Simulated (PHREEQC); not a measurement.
0.19 g of hydrous ferric oxide (600 m²/g; 0.2 weak and 0.005 strong sites per Fe, Dzombak-Morel constants, diffuse double layer) in 1 kg of water with 0.01 mol/kgw of an inert sodium salt and 7.6e-07 mol/kgw CdCl2 and 1.6e-06 mol/kgw Na2SO4, at 25 °C; the pH is set by adding NaOH or the inert anion's acid. Oxygen alone is held at its pressure in air (log pO2 = -0.68). CO2 from the air is kept out. Nothing may precipitate in this run.

Base run: PHREEQC, ion-association model, wateq4f.dat. Each further column changes one thing. The table gives S sorbed (%).

```
pH     base  no electrostatic term (-no_edl)  background salt from 0.01 to 0.001 mol/kgw  oxide from 0.19 to 0.95 g/kgw  8.7e-05 mol/kgw SrCl2 added
----  -----  -------------------------------  ------------------------------------------  -----------------------------  ---------------------------
4     100.0                              0.1                                       100.0                          100.0                         99.9
4.75   99.7                              0.1                                       100.0                           99.9                         99.7
5.12   99.2                              0.1                                        99.8                           99.8                         99.2
5.88   91.7                              0.1                                        96.9                           98.3                   (withheld)
6.25   74.6                              0.1                                  (withheld)                     (withheld)                         74.2
7      13.7                              0.1                                  (withheld)                           44.0                         13.6
7.75    0.7                              0.1                                         1.0                     (withheld)                          0.8
8.12    0.1                              0.1                                         0.2                            0.7                          0.2
8.88    0.0                              0.1                                         0.0                            0.0                          0.0
9.25    0.0                              0.1                                         0.0                            0.0                          0.0
10      0.0                              0.0                                         0.0                            0.0                          0.0
```

### Question
Complete the blanks.

### Answer

- 5.88, 8.7e-05 mol/kgw SrCl2 added: 91.6
- 6.25, background salt from 0.01 to 0.001 mol/kgw: 87.2
- 6.25, oxide from 0.19 to 0.95 g/kgw: 93.8
- 7, background salt from 0.01 to 0.001 mol/kgw: 21.4
- 7.75, oxide from 0.19 to 0.95 g/kgw: 3.2
